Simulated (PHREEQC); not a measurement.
PHREEQC input (ion-association model, wateq4f.dat):

```
SOLUTION 1
  temp 25
  units mol/kgw
  pH 7 charge
  S(6) 6.4e-05
  B 0.29
END
```

Output (species under 1e-12 mol/kgw left out):

```
Initial solution 1.

-----------------------------Solution composition------------------------------

	Elements           Molality       Moles

	B                 2.900e-01   2.900e-01
	S(6)              6.400e-05   6.400e-05

----------------------------Description of solution----------------------------

                                       pH  =   3.898      Charge balance
                                       pe  =   4.000
                        Activity of water  =   0.995
                 Ionic strength (mol/kgw)  =   1.919e-04
                       Mass of water (kg)  =   1.000e+00
                 Total alkalinity (eq/kg)  =  -1.280e-04
                       Temperature (°C)  =  25.00
                  Electrical balance (eq)  =   8.732e-16
 Percent error, 100*(Cat-|An|)/(Cat+|An|)  =   0.00
                               Iterations  =   9
                                  Total H  = 1.118826e+02
                                  Total O  = 5.637647e+01

----------------------------Distribution of species----------------------------

                                               Log       Log       Log    mole V
   Species          Molality    Activity  Molality  Activity     Gamma  cm³/mol

   H+              1.286e-04   1.266e-04    -3.891    -3.898    -0.007      0.00
   OH-             7.995e-11   7.868e-11   -10.097   -10.104    -0.007     (0)
   H2O             5.551e+01   9.951e-01     1.744    -0.002     0.000     18.07
B             2.900e-01
   H3BO3           2.900e-01   2.900e-01    -0.538    -0.538     0.000     (0)
   H2BO3-          1.340e-06   1.318e-06    -5.873    -5.880    -0.007     (0)
S(6)          6.400e-05
   SO4-2           6.326e-05   5.936e-05    -4.199    -4.227    -0.028     (0)
   HSO4-           7.424e-07   7.306e-07    -6.129    -6.136    -0.007     (0)

------------------------------Saturation indices-------------------------------

  Phase               SI** log IAP   log K(298 K,   1 atm)

  H2(g)           -15.80    -18.95   -3.15  H2
  H2O(g)           -1.51     -0.00    1.51  H2O
  O2(g)           -51.60    -54.49   -2.89  O2

**For a gas, SI = log10(fugacity). Fugacity = pressure * phi / 1 atm.
  For ideal gases, phi = 1.
```

No solid was allowed to form. Rows of some solids may be left out of the saturation table. The pe isn't typed and stays at its default of 4, so the indices of metals, sulfur and redox gases mean little.
